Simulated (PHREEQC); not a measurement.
Predominance of As at 25 °C: total As 0.002 mol/kgw, F 0.003, in an inert sodium salt; pH is set by adding NaOH or an inert acid, and the ionic strength runs from 0.016 to 0.16 mol/kgw over the map. No CO2 enters from the air. The second axis is pe, inside the stability field of water, with full redox equilibrium. The run lets Arsenolite, As_native precipitate or redissolve, and no other solid.  Each point names the form that holds most of the As.

Equilibrium calculation in PHREEQC: ion-association model, wateq4f.dat.

Problem. Which form predominates at each of these points? (1) pH 1, pe 17 (Eh 1.01 V); (2) pH 1, pe 5 (Eh 0.30 V); (3) pH 8, pe 2 (Eh 0.12 V); (4) pH 4, pe -2.5 (Eh -0.15 V).

Solution. (1) H3AsO4 (aq); (2) H3AsO3 (aq); (3) HAsO4-2; (4) As_native (solid).

Phases and species missing from the database can't appear, and slow reactions may keep a real system off this map.
